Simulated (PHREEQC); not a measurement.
Predominance of Mn at 25 °C: total Mn 4e-05 mol/kgw, in an inert sodium salt; pH is set by adding NaOH or an inert acid, and the ionic strength runs from 0.10 to 0.24 mol/kgw over the map. No CO2 enters from the air. The second axis is pe, inside the stability field of water, with full redox equilibrium. Only these solids could form: Pyrochroite, Pyrolusite, Manganite, Hausmannite, Bixbyite.  Each point names the form that holds most of the Mn.

Equilibrium calculation in PHREEQC: ion-association model, wateq4f.dat.

Q: Which form predominates at each of these points? (1) pH 13, pe -9 (Eh -0.53 V); (2) pH 11, pe 1 (Eh 0.06 V); (3) pH 3, pe 13 (Eh 0.77 V); (4) pH 12, pe 7 (Eh 0.41 V); (5) pH 11, pe -1 (Eh -0.06 V); (6) pH 10, pe 9 (Eh 0.53 V); (7) pH 4, pe 9 (Eh 0.53 V).

A: (1) Pyrochroite (solid); (2) Hausmannite (solid); (3) Mn+2; (4) Pyrolusite (solid); (5) Hausmannite (solid); (6) Pyrolusite (solid); (7) Mn+2.

Phases and species missing from the database can't appear, and slow reactions may keep a real system off this map.
